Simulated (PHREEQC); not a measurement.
PHREEQC input (ion-association model, phreeqc.dat):

```
SOLUTION 1
  temp 50
  units mol/kgw
  pH 7 charge
  N(5) 0.024
  Cu(2) 0.252
  Cl 0.48029
  S(6) 0.68
  Na 0.00029
END
```

Output:

```
Initial solution 1.

-----------------------------Solution composition------------------------------

	Elements           Molality       Moles

	Cl                4.803e-01   4.803e-01
	Cu(2)             2.520e-01   2.520e-01
	N(5)              2.400e-02   2.400e-02
	Na                2.900e-04   2.900e-04
	S(6)              6.800e-01   6.800e-01

----------------------------Description of solution----------------------------

                                       pH  =   0.265      Charge balance
                                       pe  =   4.000
    Specific Conductance (µS/cm,  50°C)  = 319456
                        Density (g/cm³)  =   1.05445
                               Volume (L)  =   1.04437
                        Activity of water  =   0.965
                 Ionic strength (mol/kgw)  =   1.290e+00
                       Mass of water (kg)  =   1.000e+00
                 Total alkalinity (eq/kg)  =  -1.360e+00
                       Temperature (°C)  =  50.00
                  Electrical balance (eq)  =  -1.793e-13
 Percent error, 100*(Cat-|An|)/(Cat+|An|)  =  -0.00
                               Iterations  =  10
                                  Total H  = 1.123724e+02
                                  Total O  = 5.829822e+01

----------------------------Distribution of species----------------------------

                                               Log       Log       Log    mole V
   Species          Molality    Activity  Molality  Activity     Gamma  cm³/mol

   H+              7.460e-01   5.430e-01    -0.127    -0.265    -0.138      0.00
   OH-             1.776e-13   9.727e-14   -12.751   -13.012    -0.261     -1.07
   H2O             5.551e+01   9.649e-01     1.744    -0.016     0.000     18.23
Cl            4.803e-01
   Cl-             3.866e-01   2.255e-01    -0.413    -0.647    -0.234     19.40
   CuCl+           8.268e-02   4.738e-02    -1.083    -1.324    -0.242     -1.24
   CuCl2           5.472e-03   7.364e-03    -2.262    -2.133     0.129     52.33
   CuCl3-          1.547e-05   8.868e-06    -4.810    -5.052    -0.242     (0)
   CuCl4-2         1.185e-07   1.710e-08    -6.926    -7.767    -0.841     (0)
Cu(2)         2.520e-01
   Cu+2            1.397e-01   2.523e-02    -0.855    -1.598    -0.743    -25.06
   CuCl+           8.268e-02   4.738e-02    -1.083    -1.324    -0.242     -1.24
   CuSO4           2.410e-02   3.243e-02    -1.618    -1.489     0.129     15.38
   CuCl2           5.472e-03   7.364e-03    -2.262    -2.133     0.129     52.33
   CuCl3-          1.547e-05   8.868e-06    -4.810    -5.052    -0.242     (0)
   CuCl4-2         1.185e-07   1.710e-08    -6.926    -7.767    -0.841     (0)
   CuOH+           7.824e-10   4.484e-10    -9.107    -9.348    -0.242     (0)
   Cu2(OH)2+2      1.772e-12   8.688e-13   -11.751   -12.061    -0.310     (0)
   Cu(OH)2         1.237e-15   1.665e-15   -14.908   -14.779     0.129     (0)
   Cu(OH)3-        2.130e-28   1.783e-28   -27.672   -27.749    -0.077     (0)
   Cu(OH)4-2       1.289e-40   0.000e+00   -39.890   -40.199    -0.310     (0)
H(0)          2.465e-12
   H2              1.232e-12   1.659e-12   -11.909   -11.780     0.129     28.59
N(5)          2.400e-02
   NO3-            2.400e-02   1.246e-02    -1.620    -1.904    -0.285     32.21
Na            2.900e-04
   Na+             2.798e-04   2.060e-04    -3.553    -3.686    -0.133      0.58
   NaSO4-          1.016e-05   6.415e-06    -4.993    -5.193    -0.200     23.87
   NaOH            1.489e-27   2.004e-27   -26.827   -26.698     0.129     (0)
O(0)          0.000e+00
   O2              0.000e+00   0.000e+00   -61.536   -61.407     0.129     31.92
S(6)          6.800e-01
   HSO4-           6.140e-01   5.138e-01    -0.212    -0.289    -0.077     42.40
   SO4-2           4.189e-02   5.369e-03    -1.378    -2.270    -0.892     21.33
   CuSO4           2.410e-02   3.243e-02    -1.618    -1.489     0.129     15.38
   NaSO4-          1.016e-05   6.415e-06    -4.993    -5.193    -0.200     23.87

------------------------------Saturation indices-------------------------------

  Phase               SI** log IAP   log K(323 K,   1 atm)

  H2(g)            -8.64    -11.78   -3.14  H2
  H2O(g)           -0.93     -0.02    0.92  H2O
  Halite           -5.92     -4.33    1.59  NaCl
  O2(g)           -58.38    -61.41   -3.03  O2

**For a gas, SI = log10(fugacity). Fugacity = pressure * phi / 1 atm.
  For ideal gases, phi = 1.
```

No solid was allowed to form. Ionic strength above about 0.7 mol/kgw puts this run outside the model's range. At this temperature some constants are extrapolated from 25 °C, and those without enthalpy data are left unchanged. Rows of some solids may be left out of the saturation table. The pe isn't typed and stays at its default of 4, so the indices of metals, sulfur and redox gases mean little. The printed conductance leaves out ions that have no diffusion coefficient in the database. Solids whose constants lack an enthalpy keep their 25 °C log K in the table.
